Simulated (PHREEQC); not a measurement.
Part of a PHREEQC output (ion-association model, phreeqc.dat) (species under 1e-09 mol/kgw left out):

```
Initial solution 1.

-----------------------------Solution composition------------------------------

	Elements           Molality       Moles

	F                 2.112e-01   2.112e-01
	N(-3)             3.600e-03   3.600e-03
	P                 8.100e-04   8.100e-04
	Si                3.400e-02   3.400e-02

----------------------------Description of solution----------------------------

                                       pH  =   1.310      Charge balance
                                       pe  =   4.000
    Specific Conductance (µS/cm,  65°C)  = 35006
                        Density (g/cm³)  =   1.00491
                               Volume (L)  =   1.00045
                        Activity of water  =   0.998
                 Ionic strength (mol/kgw)  =   9.464e-02
                       Mass of water (kg)  =   1.000e+00
                 Total alkalinity (eq/kg)  =  -2.084e-01
                       Temperature (°C)  =  65.00
                           Pressure (atm)  = 500.00
                  Electrical balance (eq)  =  -1.397e-13
 Percent error, 100*(Cat-|An|)/(Cat+|An|)  =  -0.00
                               Iterations  =  18
                                  Total H  = 1.111215e+02
                                  Total O  = 5.551977e+01

----------------------------Distribution of species----------------------------

                                               Log       Log       Log    mole V
   Species          Molality    Activity  Molality  Activity     Gamma  cm³/mol

   H+              5.962e-02   4.894e-02    -1.225    -1.310    -0.086      0.00
   H2O             5.551e+01   9.979e-01     1.744    -0.001     0.000     17.99
F             2.112e-01
   SiF6-2          3.142e-02   1.151e-02    -1.503    -1.939    -0.436     42.68
   HF              2.239e-02   2.288e-02    -1.650    -1.641     0.009     14.14
   F-              2.476e-04   1.872e-04    -3.606    -3.728    -0.121     -0.48
   HF2-            2.059e-05   1.595e-05    -4.686    -4.797    -0.111     22.88
N(-3)         3.600e-03
   NH4+            3.600e-03   2.661e-03    -2.444    -2.575    -0.131     18.99
P             8.100e-04
   H3PO4           7.015e-04   7.169e-04    -3.154    -3.145     0.009     46.32
   H2PO4-          1.085e-04   8.499e-05    -3.964    -4.071    -0.106     31.70
Si            3.400e-02
   SiF6-2          3.142e-02   1.151e-02    -1.503    -1.939    -0.436     42.68
   H4SiO4          2.579e-03   2.636e-03    -2.589    -2.579     0.009     50.13

------------------------------Saturation indices-------------------------------

  Phase               SI** log IAP   log K(338 K, 500 atm)

  Chalcedony        0.49     -2.58   -3.07  SiO2
  H2(g)           -10.79    -14.14   -3.36  H2
  H2O(g)           -0.47     -0.00    0.47  H2O
  NH3(g)          -10.36     -9.48    0.88  NH3
  O2(g)           -49.79    -53.12   -3.32  O2
  Quartz            0.82     -2.58   -3.39  SiO2
  SiO2(a)          -0.04     -2.58   -2.53  SiO2

**For a gas, SI = log10(fugacity). Fugacity = pressure * phi / 1 atm.
  For ideal gases, phi = 1.
```

Q: What share of the F does its main species hold, and what mean charge does dissolved F carry?

A: SiF6-2 holds 89 % of the F; over all its species the charge per F is -0.30.

Precipitation was switched off in this run. The solution is supersaturated, for example in Quartz (slow to form), Chalcedony (slow to form), so a real one may precipitate; this is no full list. Under pressure, the constants of complexes without a molar volume in the database are unreliable. Constants without temperature data keep their 25 °C values here. SiF6-2 is the database's only silicon fluoride. Rows of some solids may be left out of the saturation table. The pe isn't typed and stays at its default of 4, so the indices of metals, sulfur and redox gases mean little. The printed conductance leaves out ions that have no diffusion coefficient in the database. Solids whose constants lack an enthalpy keep their 25 °C log K in the table. Solids without a molar volume get a wrong pressure term in the table.
